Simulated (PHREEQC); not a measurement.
PHREEQC input (ion-association model, phreeqc.dat):

```
SOLUTION 1
  temp 25
  units mmol/kgw
  pH 7 charge
  P 1.7
  Na 4.8
END
```

Output (species under 1e-10 mol/kgw left out):

```
Initial solution 1.

-----------------------------Solution composition------------------------------

	Elements           Molality       Moles

	Na                4.800e-03   4.800e-03
	P                 1.700e-03   1.700e-03

----------------------------Description of solution----------------------------

                                       pH  =  11.062      Charge balance
                                       pe  =   4.000
    Specific Conductance (µS/cm,  25°C)  = 628
                        Density (g/cm³)  =   0.99734
                               Volume (L)  =   1.00296
                        Activity of water  =   1.000
                 Ionic strength (mol/kgw)  =   6.732e-03
                       Mass of water (kg)  =   1.000e+00
                 Total alkalinity (eq/kg)  =   3.100e-03
                       Temperature (°C)  =  25.00
                  Electrical balance (eq)  =  -1.838e-13
 Percent error, 100*(Cat-|An|)/(Cat+|An|)  =  -0.00
                               Iterations  =  10
                                  Total H  = 1.110153e+02
                                  Total O  = 5.551429e+01

----------------------------Distribution of species----------------------------

                                               Log       Log       Log    mole V
   Species          Molality    Activity  Molality  Activity     Gamma  cm³/mol

   OH-             1.274e-03   1.166e-03    -2.895    -2.933    -0.038     -4.05
   H2O             5.551e+01   9.999e-01     1.744    -0.000     0.000     18.07
Na            4.800e-03
   Na+             4.790e-03   4.397e-03    -2.320    -2.357    -0.037     -1.40
   NaHPO4-         1.038e-05   9.541e-06    -4.984    -5.020    -0.037     33.94
P             1.700e-03
   HPO4-2          1.563e-03   1.113e-03    -2.806    -2.954    -0.148      6.90
   PO4-3           1.265e-04   5.782e-05    -3.898    -4.238    -0.340    -22.82
   NaHPO4-         1.038e-05   9.541e-06    -4.984    -5.020    -0.037     33.94
   H2PO4-          1.692e-07   1.555e-07    -6.772    -6.808    -0.037     33.26

------------------------------Saturation indices-------------------------------

  Phase               SI** log IAP   log K(298 K,   1 atm)

  H2(g)           -30.17    -33.27   -3.10  H2
  H2O(g)           -1.50     -0.00    1.50  H2O
  O2(g)           -22.94    -25.83   -2.89  O2

**For a gas, SI = log10(fugacity). Fugacity = pressure * phi / 1 atm.
  For ideal gases, phi = 1.
```

Precipitation was switched off in this run. Complexes and solids missing from the database can't appear. Rows of some solids may be left out of the saturation table. The pe isn't typed and stays at its default of 4, so the indices of metals, sulfur and redox gases mean little.
